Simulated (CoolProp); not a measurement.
The fluid at 298.15 K and 0.0408 MPa is compressed adiabatically to 0.296 MPa with isentropic efficiency 0.75. The same conditions are run with several fluids, on thermodynamics alone (safety and materials aside).

The numbers come from the reference Helmholtz-energy equation of state of each fluid (R365MFC: Lemmon 2016; C3F8 (R218): Lemmon 2006; R1234ze(Z): Akasaka 2019; R152A: Outcalt 1996) in CoolProp.

```tsv
fluid	work (kJ/kg)	final temperature (K)	final phase	final density (kg/m³)
R365MFC	44.2	…	…	…
C3F8 (R218)	36.1	344.1	gas	20.2
R1234ze(Z)	…	…	gas	…
R152A	110	…	gas	…
```

### Question
What belongs in the gaps?

### Answer

- R365MFC, final temperature (K): 346.9
- R365MFC, final phase: two-phase, vapour fraction 0.999
- R365MFC, final density (kg/m³): 16.8
- R1234ze(Z), work (kJ/kg): 60.7
- R1234ze(Z), final temperature (K): 370.6
- R1234ze(Z), final density (kg/m³): 11.6
- R152A, final temperature (K): 397.4
- R152A, final density (kg/m³): 6.05
